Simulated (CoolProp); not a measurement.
Vapour-liquid equilibrium of R134a (1) + CF3OCH3 (HFE-143m) (2) at 257 K; x and y are mole fractions of (1).

Values from CoolProp's multi-fluid Helmholtz-energy mixture model, Tillner-Roth 1994 and Akasaka 2012; pair parameters Bell 2016.

Question: Give the bubble pressure and the first vapour's composition at x = 0.275, 0.35, 0.725. Is there an azeotrope?

Answer: x = 0.275: 0.1459 MPa, y = 0.304; x = 0.35: 0.1475 MPa, y = 0.380; x = 0.725: 0.1536 MPa, y = 0.740. No azeotrope shows between x = 0.05 and 0.95.

The pair parameters rest on a limited set of measurements; away from them the model extrapolates.
